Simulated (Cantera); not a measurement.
Mixture: C2H4 : O2 : N2 = 1 : 2.31 : 8.68 (molar parts), at 760 Torr, adiabatic and at constant pressure. Ignition delay is the time to a rise of 400 K.

Detailed kinetics in Cantera: GRI-Mech 3.0 (53 species, 325 reactions). GRI-Mech 3.0 was tuned for natural gas; its chemistry of ethylene as a main component is partial and can be far from experiment. Where the delays flatten at high temperature, the 400 K rule measures the pace of heat release, not the induction time.

Question: What does this change do: pressure from 760 Torr to 16500 Torr?

Answer: 
| quantity | before | after |
|---|---|---|
| delay at 1173 K | 0.957 ms | 1.74 ms |
| delay at 1373 K | 57.6 µs | 29.0 µs |
| delay at 1573 K | 22.1 µs | 2.15 µs |
| delay at 1773 K | 12.0 µs | 0.764 µs |
| delay at 1973 K | 7.42 µs | 0.417 µs |
| apparent activation energy between 1873 and 2073 K | 71 kJ/mol | 83 kJ/mol |
The pressure lies above the range GRI-Mech 3.0 was tuned for (to about 10 atm).

Question: What does this change do: pressure from 760 Torr to 1580 Torr?

Answer: 
```tsv
quantity	before	after
delay at 1173 K	0.957 ms	1.21 ms
delay at 1373 K	57.6 µs	34.3 µs
delay at 1573 K	22.1 µs	11.4 µs
delay at 1773 K	12.0 µs	5.95 µs
delay at 1973 K	7.42 µs	3.66 µs
apparent activation energy between 1873 and 2073 K	71 kJ/mol	71 kJ/mol
```
